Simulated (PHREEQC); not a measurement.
PHREEQC input (Pitzer model, pitzer.dat):

```
SOLUTION 1
  temp 25
  units mol/kgw
  pH 7 charge
  Cl 4.1
  Ca 1.3
  Br 2.4
  K 2.4
END
```

Output (species under 1e-08 mol/kgw left out):

```
Initial solution 1.

-----------------------------Solution composition------------------------------

	Elements           Molality       Moles

	Br                2.400e+00   2.400e+00
	Ca                1.300e+00   1.300e+00
	Cl                4.100e+00   4.100e+00
	K                 2.400e+00   2.400e+00

----------------------------Description of solution----------------------------

                                       pH  =  -1.122      Charge balance
                                       pe  =   4.000
    Specific Conductance (µS/cm,  25°C)  = 340411
                        Density (g/cm³)  =   1.27684
                               Volume (L)  =   1.16270
                        Activity of water  =   0.729
                 Ionic strength (mol/kgw)  =   7.800e+00
                       Mass of water (kg)  =   1.000e+00
                 Total alkalinity (eq/kg)  =  -1.500e+00
                       Temperature (°C)  =  25.00
                  Electrical balance (eq)  =  -3.476e-14
 Percent error, 100*(Cat-|An|)/(Cat+|An|)  =  -0.00
                               Iterations  =  17
                         Gamma iterations  =   5
                      Osmotic coefficient  =   1.50007
                         Density of water  =   0.99704
                                  Total H  = 1.125124e+02
                                  Total O  = 5.550622e+01

----------------------------Distribution of species----------------------------

                                                    MacInnes  MacInnes
                                MacInnes       Log       Log       Log    mole V
   Species          Molality    Activity  Molality  Activity     Gamma  cm³/mol

   H+              1.500e+00   1.323e+01     0.176     1.122     0.946      0.00
   H2O             5.551e+01   7.289e-01     1.744    -0.137     0.000     18.07
Br            2.400e+00
   Br-             2.400e+00   2.349e+00     0.380     0.371    -0.009     26.26
Ca            1.300e+00
   Ca+2            1.300e+00   6.541e+00     0.114     0.816     0.702    -13.59
Cl            4.100e+00
   Cl-             4.100e+00   2.693e+00     0.613     0.430    -0.183     20.34
K             2.400e+00
   K+              2.400e+00   2.258e+00     0.380     0.354    -0.026     12.91

------------------------------Saturation indices-------------------------------

  Phase               SI** log IAP   log K(298 K,   1 atm)

  H2O(g)           -1.64     -0.14    1.50  H2O
  Portlandite     -24.50    -29.69   -5.19  Ca(OH)2
  Sylvite          -0.12      0.78    0.90  KCl

**For a gas, SI = log10(fugacity). Fugacity = pressure * phi / 1 atm.
  For ideal gases, phi = 1.
```

No solid was allowed to form. In brines, pH and single-ion activities rest on the MacInnes convention. Rows of some solids may be left out of the saturation table. The pe isn't typed and stays at its default of 4, so the indices of metals, sulfur and redox gases mean little.
